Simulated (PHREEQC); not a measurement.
Make-up at 20 °C: 0.013 mol/kgw H2SO4, 3.1e-05 mol/kgw FeSO4 and 0.0026 mol/kgw Fe2(SO4)3. Closed to the air; pH follows from the charge balance.

Model: ion-association model, wateq4f.dat, run in PHREEQC.

Problem. Give the saturation index SI = log(IAP/K) of Goethite (FeOOH), Hematite (Fe2O3), Fe(OH)3(a) (Fe(OH)3), Melanterite (FeSO4:7H2O), before anything precipitates. Which could form?

Solution. Goethite +2.12; Hematite +6.22; Fe(OH)3(a) -3.59; Melanterite -5.03. Supersaturated: Goethite, Hematite. (pH 1.79.)
